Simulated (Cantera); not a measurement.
Source: NASA polynomial tables (part measured, part estimated), evaluated in Cantera. Values are per mole of reaction as written; species without (g) are pure solids or liquids, kept so even where they would boil at 1 bar.

3 H2S(g) + 3 Mg(OH)2 → 3 MgS + 12 H(g) + 2 O3(g)

```tsv
T (K)	ΔH° (kJ)	ΔS° (J/K)	ΔG° (kJ)	log10 K
373	…	…	…	…
473	4716.1	1247.3	4126.1	-455.65
573	4723.9	1262.3	4000.6	-364.69
673	4730.6	1273.2	3873.8	-300.66
773	…	…	…	…
873	…	…	…	…
973	…	…	…	…
```

Task: What belongs in the gaps?

Result: 
- 373, ΔH° (kJ): 4706.7
- 373, ΔS° (J/K): 1224.9
- 373, ΔG° (kJ): 4249.8
- 373, log10 K: -595.13
- 773, ΔH° (kJ): 4736.5
- 773, ΔS° (J/K): 1281.3
- 773, ΔG° (kJ): 3746.0
- 773, log10 K: -253.13
- 873, ΔH° (kJ): 4741.4
- 873, ΔS° (J/K): 1287.3
- 873, ΔG° (kJ): 3617.6
- 873, log10 K: -216.45
- 973, ΔH° (kJ): 4745.4
- 973, ΔS° (J/K): 1291.6
- 973, ΔG° (kJ): 3488.6
- 973, log10 K: -187.28
